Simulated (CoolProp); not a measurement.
The fluid at 252.98 K and 0.0139 MPa (gas) is heated at constant pressure to 270.3 K. The same conditions are run with several fluids, on thermodynamics alone (safety and materials aside).

Values from CoolProp's reference Helmholtz-energy equation of state of each fluid (R142b: Lemmon 2006; nitrogen: Span 2000; 1-butene: Lemmon 2005; CF3OCH3 (HFE-143m): Akasaka 2012; CH3F (R41): Lemmon 2006).

Question: Rank R142b, nitrogen, 1-butene, CF3OCH3 (HFE-143m), CH3F (R41) by heat (kJ/kg), highest first.

Answer: 1-butene (24.0), CH3F (R41) (18.2), nitrogen (18.0), CF3OCH3 (HFE-143m) (14.7), R142b (13.3)

```json
[
 {"fluid": "R142b", "final density (kg/m³)": "0.625"},
 {"fluid": "nitrogen", "final density (kg/m³)": "0.173"},
 {"fluid": "1-butene", "final density (kg/m³)": "0.349"},
 {"fluid": "CF3OCH3 (HFE-143m)", "final density (kg/m³)": "0.622"},
 {"fluid": "CH3F (R41)", "final density (kg/m³)": "0.211"}
]
```
